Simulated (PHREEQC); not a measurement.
# Polishing slurry liquid (model solution)

Make-up at 25 °C: 0.0023 mol/kgw HNO3 and 8.3e-05 mol/kgw Al(NO3)3. It is in equilibrium with CO2 at log p = -3.4 (atm). Otherwise closed; pH follows from the charge balance.

Equilibrium calculation in PHREEQC: ion-association model, wateq4f.dat.

**Question.** Give the saturation index SI = log(IAP/K) of Boehmite (AlOOH), Gibbsite (Al(OH)3), before anything precipitates. Which could form?

**Answer.** Boehmite -4.89; Gibbsite -4.42. All of them are undersaturated. (pH 2.66.)
